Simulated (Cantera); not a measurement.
Input (Python, Cantera) and output of one run.

```python
import numpy as np
import cantera as ct

gas_names = """
    Ca NO2 N2
""".split()
cond_names = """
    CaO(s) CaO(L)
""".split()


def load(file, names, dense=False):
    # The tables refer to 1 bar. Condensed volumes are neglected.
    table = {s.name: s for s in ct.Species.list_from_file(file)}
    out = []
    for n in names:
        d = dict(table[n].input_data)
        d["thermo"] = dict(d["thermo"], **{"reference-pressure": 1e5})
        if dense:
            d["equation-of-state"] = {"model": "constant-volume", "density": "1e6 g/cm^3"}
        out.append(ct.Species.from_dict(d))
    return out


species = {s.name: s for s in load("nasa_gas.yaml", gas_names) + load("nasa_condensed.yaml", cond_names)}
# Each term lists the table entries of one substance; the one whose range holds T is used.
reactions = {
    '4 Ca(g) + 2 NO2(g) = 4 CaO + N2(g)':
        [(-4, ['Ca']), (-2, ['NO2']), (4, ['CaO(s)', 'CaO(L)']), (1, ['N2'])],
}


def pick(names, T):
    return next(species[n] for n in names if species[n].thermo.min_temp <= T <= species[n].thermo.max_temp)


results = []
for label, terms in reactions.items():
    print(label)
    print("     T/K   dH/kJ  dS/(J/K)   dG/kJ   log10 K")
    for T in [300, 750, 850, 950, 1050, 1150, 1250]:
        used = [(nu, pick(names, T)) for nu, names in terms]
        dH = sum(nu * s.thermo.h(T) for nu, s in used) / 1e6
        dS = sum(nu * s.thermo.s(T) for nu, s in used) / 1e3
        dG = dH - T * dS / 1e3
        logK = -dG * 1e6 / (ct.gas_constant * T * np.log(10))
        results.append((label, T, dH, dS, dG, logK, [s.name for _, s in used]))
        print(f"{T:8g} {dH:8.1f} {dS:8.1f} {dG:8.1f} {logK:8.2f}")
```

Output:

```
4 Ca(g) + 2 NO2(g) = 4 CaO + N2(g)
     T/K   dH/kJ  dS/(J/K)   dG/kJ   log10 K
     300  -3319.9   -755.0  -3093.4   538.59
     750  -3295.8   -706.9  -2765.6   192.61
     850  -3290.1   -699.8  -2695.2   165.63
     950  -3284.3   -693.4  -2625.6   144.36
    1050  -3278.4   -687.5  -2556.5   127.18
    1150  -3272.5   -682.1  -2488.1   113.01
    1250  -3266.4   -677.1  -2420.1   101.13
```

Standard-state values (1 bar) from the NASA 1993 polynomials, evaluated with Cantera. Condensed species are held in their standard states even where they would react or evaporate.
